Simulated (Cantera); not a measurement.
# Dilute partial oxidation

An isothermal, constant-pressure homogeneous reactor starts with CH4 : O2 : N2 = 0.019 : 0.0075 : 1 (molar parts), equivalence ratio 5.1, at 1525 K and 9.87 atm.

Computed with Cantera and GRI-Mech 3.0 (53 species, 325 reactions).

| t (s) | x CH4 | x O2 | x NO | x H2 | x H2O2 | x CH2O | x CH2CO |
|---|---|---|---|---|---|---|---|
| 2.00e-5 | 0.0185 | 0.00731 | <1e-12 | 9.30e-7 | 1.17e-9 | 6.54e-8 | <1e-12 |
| 0.000103 | 0.0185 | 0.00730 | <1e-12 | 5.89e-6 | 1.43e-9 | 1.79e-6 | 3.52e-11 |
| 0.000532 | 0.0184 | 0.00728 | <1e-12 | 4.62e-5 | 1.76e-9 | 1.98e-5 | 1.40e-8 |
| 0.00274 | 0.0174 | 0.00693 | 2.09e-11 | 0.000630 | 4.35e-9 | 7.49e-5 | 3.14e-6 |
| 0.0141 | 0.00944 | 0.00154 | 4.56e-9 | 0.00828 | 3.28e-9 | 1.66e-5 | 3.81e-5 |
| 0.0729 | 0.00697 | 1.63e-5 | 2.54e-9 | 0.0117 | 2.70e-11 | 1.67e-7 | 6.87e-7 |
| 0.376 | 0.00425 | <1e-12 | 1.52e-10 | 0.0161 | <1e-12 | 3.37e-8 | 3.60e-7 |
| 1.94 | 0.00196 | <1e-12 | 6.70e-11 | 0.0205 | <1e-12 | 1.40e-8 | 3.40e-7 |
| 10.0 | 0.00168 | <1e-12 | 3.54e-11 | 0.0243 | <1e-12 | 6.41e-9 | 1.68e-7 |
x: mole fraction; the columns are a selection and need not sum to one.

Equilibrium at this temperature and pressure: CH4 0.000280, O2 <1e-12, NO <1e-12, H2 0.0338, H2O2 <1e-12, CH2O 2.10e-9, CH2CO 2.70e-9 (gas phase only).
